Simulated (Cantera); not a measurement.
Input (Python, Cantera) and output of one run.

```python
import numpy as np
import cantera as ct

gas_names = [...]  # 45 gases of nasa_gas.yaml made of Al, Cl, H, N, O
cond_names = """
    AL(cr) AL(L) ALCL3(s) ALCL3(L) ALN(s) AL2O3(a) AL2O3(L) H2O(s) H2O(L) NH4CL(a) NH4CL(b)
""".split()


# ... load() reads the species with a 1 bar reference pressure and builds the phases ...
atoms = {
    'AlCl3': {'AL': 1, 'CL': 3},
    'N2O': {'N': 2, 'O': 1},
    'H2': {'H': 2},
}
top_T = {'ALN(s)': 2750}  # K; cautious upper limits of use, not melting points


# ... equilibrate(T, P, feed) seeds the gas with the atoms and calls Mixture.equilibrate('TP', solver="vcs", rtol=1e-11, max_steps=5000) ...
results = []
P = 42000  # Pa
for T in [973, 1023, 1073, 1123, 1173, 1223, 1273, 1323, 1373]:
    for m in [4.8, 14, 24, 33, 43, 53, 62, 72, 81, 91, 100, 110, 120]:
        feed = {'AlCl3': 1, 'N2O': 1.2, 'H2': m}  # mol
        mix = equilibrate(T, P, feed)
        results.append((T, P, feed, dict(zip(mix.species_names, mix.species_moles))))

for T, P, feed, n in results:
    print(f"{T:7g} {feed['H2']:10.4g}  " + (" + ".join(c for c in cond_names if n.get(c, 0) > 1e-12) or "gas only"))
```

It prints:

```
    973        4.8  AL2O3(a)
    973         14  AL2O3(a)
    973         24  AL2O3(a)
    973         33  AL2O3(a)
    973         43  AL2O3(a)
    973         53  AL2O3(a)
    973         62  AL2O3(a)
    973         72  AL2O3(a)
    973         81  ALN(s) + AL2O3(a)
    973         91  ALN(s) + AL2O3(a)
    973        100  ALN(s) + AL2O3(a)
    973        110  ALN(s) + AL2O3(a)
    973        120  ALN(s) + AL2O3(a)
   1023        4.8  AL2O3(a)
   1023         14  AL2O3(a)
   1023         24  AL2O3(a)
   1023         33  AL2O3(a)
   1023         43  AL2O3(a)
   1023         53  AL2O3(a)
   1023         62  AL2O3(a)
   1023         72  AL2O3(a)
   1023         81  ALN(s) + AL2O3(a)
   1023         91  ALN(s) + AL2O3(a)
   1023        100  ALN(s) + AL2O3(a)
   1023        110  ALN(s) + AL2O3(a)
   1023        120  ALN(s) + AL2O3(a)
   1073        4.8  AL2O3(a)
   1073         14  AL2O3(a)
   1073         24  AL2O3(a)
   1073         33  AL2O3(a)
   1073         43  AL2O3(a)
   1073         53  AL2O3(a)
   1073         62  AL2O3(a)
   1073         72  AL2O3(a)
   1073         81  AL2O3(a)
   1073         91  ALN(s) + AL2O3(a)
   1073        100  ALN(s) + AL2O3(a)
   1073        110  ALN(s) + AL2O3(a)
   1073        120  ALN(s) + AL2O3(a)
   1123        4.8  AL2O3(a)
   1123         14  AL2O3(a)
   1123         24  AL2O3(a)
   1123         33  AL2O3(a)
   1123         43  AL2O3(a)
   1123         53  AL2O3(a)
   1123         62  AL2O3(a)
   1123         72  AL2O3(a)
   1123         81  AL2O3(a)
   1123         91  ALN(s) + AL2O3(a)
   1123        100  ALN(s) + AL2O3(a)
   1123        110  ALN(s) + AL2O3(a)
   1123        120  ALN(s) + AL2O3(a)
   1173        4.8  AL2O3(a)
   1173         14  AL2O3(a)
   1173         24  AL2O3(a)
   1173         33  AL2O3(a)
   1173         43  AL2O3(a)
   1173         53  AL2O3(a)
   1173         62  AL2O3(a)
   1173         72  AL2O3(a)
   1173         81  AL2O3(a)
   1173         91  AL2O3(a)
   1173        100  ALN(s) + AL2O3(a)
   1173        110  ALN(s) + AL2O3(a)
   1173        120  ALN(s) + AL2O3(a)
   1223        4.8  AL2O3(a)
   1223         14  AL2O3(a)
   1223         24  AL2O3(a)
   1223         33  AL2O3(a)
   1223         43  AL2O3(a)
   1223         53  AL2O3(a)
   1223         62  AL2O3(a)
   1223         72  AL2O3(a)
   1223         81  AL2O3(a)
   1223         91  AL2O3(a)
   1223        100  ALN(s) + AL2O3(a)
   1223        110  ALN(s) + AL2O3(a)
   1223        120  ALN(s) + AL2O3(a)
   1273        4.8  AL2O3(a)
   1273         14  AL2O3(a)
   1273         24  AL2O3(a)
   1273         33  AL2O3(a)
   1273         43  AL2O3(a)
   1273         53  AL2O3(a)
   1273         62  AL2O3(a)
   1273         72  AL2O3(a)
   1273         81  AL2O3(a)
   1273         91  AL2O3(a)
   1273        100  ALN(s) + AL2O3(a)
   1273        110  ALN(s) + AL2O3(a)
   1273        120  ALN(s) + AL2O3(a)
   1323        4.8  AL2O3(a)
   1323         14  AL2O3(a)
   1323         24  AL2O3(a)
   1323         33  AL2O3(a)
   1323         43  AL2O3(a)
   1323         53  AL2O3(a)
   1323         62  AL2O3(a)
   1323         72  AL2O3(a)
   1323         81  AL2O3(a)
   1323         91  AL2O3(a)
   1323        100  AL2O3(a)
   1323        110  ALN(s) + AL2O3(a)
   1323        120  ALN(s) + AL2O3(a)
   1373        4.8  AL2O3(a)
   1373         14  AL2O3(a)
   1373         24  AL2O3(a)
   1373         33  AL2O3(a)
   1373         43  AL2O3(a)
   1373         53  AL2O3(a)
   1373         62  AL2O3(a)
   1373         72  AL2O3(a)
   1373         81  AL2O3(a)
   1373         91  AL2O3(a)
   1373        100  AL2O3(a)
   1373        110  ALN(s) + AL2O3(a)
   1373        120  ALN(s) + AL2O3(a)
```

Equilibrium computed with Cantera from the NASA thermochemical tables; the gas is ideal and each condensed phase is pure. Mutual solubility and eutectic melting of coexisting phases are not modelled. The tables' values for AlCl2 are old estimates. Condensed phases not in the tables: AlOCl.
